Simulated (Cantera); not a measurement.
A Cantera script and what it prints.

```python
import numpy as np
import cantera as ct

gas_names = """
    HI AL2O H2O2 I2
""".split()
cond_names = """
    AL(cr) AL(L)
""".split()


def load(file, names, dense=False):
    # The tables refer to 1 bar. Condensed volumes are neglected.
    table = {s.name: s for s in ct.Species.list_from_file(file)}
    out = []
    for n in names:
        d = dict(table[n].input_data)
        d["thermo"] = dict(d["thermo"], **{"reference-pressure": 1e5})
        if dense:
            d["equation-of-state"] = {"model": "constant-volume", "density": "1e6 g/cm^3"}
        out.append(ct.Species.from_dict(d))
    return out


species = {s.name: s for s in load("nasa_gas.yaml", gas_names) + load("nasa_condensed.yaml", cond_names)}
# Each term lists the table entries of one substance; the one whose range holds T is used.
reactions = {
    '2 HI(g) + 2 Al2O(g) = 4 Al + H2O2(g) + I2(g)':
        [(-2, ['HI']), (-2, ['AL2O']), (4, ['AL(cr)', 'AL(L)']), (1, ['H2O2']), (1, ['I2'])],
}


def pick(names, T):
    return next(species[n] for n in names if species[n].thermo.min_temp <= T <= species[n].thermo.max_temp)


results = []
for label, terms in reactions.items():
    print(label)
    print("     T/K   dH/kJ  dS/(J/K)   dG/kJ   log10 K")
    for T in [300, 1598, 1623, 1648, 1673, 1698, 1723, 1748, 1773, 1798, 1823, 1848]:
        used = [(nu, pick(names, T)) for nu, names in terms]
        dH = sum(nu * s.thermo.h(T) for nu, s in used) / 1e6
        dS = sum(nu * s.thermo.s(T) for nu, s in used) / 1e3
        dG = dH - T * dS / 1e3
        logK = -dG * 1e6 / (ct.gas_constant * T * np.log(10))
        results.append((label, T, dH, dS, dG, logK, [s.name for _, s in used]))
        print(f"{T:8g} {dH:8.1f} {dS:8.1f} {dG:8.1f} {logK:8.2f}")
```

It prints:

```
2 HI(g) + 2 Al2O(g) = 4 Al + H2O2(g) + I2(g)
     T/K   dH/kJ  dS/(J/K)   dG/kJ   log10 K
     300    163.8   -309.4    256.6   -44.68
    1598    251.6   -212.8    591.7   -19.34
    1623    252.7   -212.2    597.0   -19.21
    1648    253.7   -211.5    602.3   -19.09
    1673    254.8   -210.9    607.6   -18.97
    1698    255.9   -210.2    612.8   -18.85
    1723    256.9   -209.6    618.1   -18.74
    1748    258.0   -209.0    623.3   -18.63
    1773    259.1   -208.4    628.5   -18.52
    1798    260.2   -207.8    633.7   -18.41
    1823    261.2   -207.2    638.9   -18.31
    1848    262.3   -206.6    644.1   -18.21
```

Source: NASA polynomial tables (part measured, part estimated), evaluated in Cantera. Condensed species are held in their standard states even where they would react or evaporate.
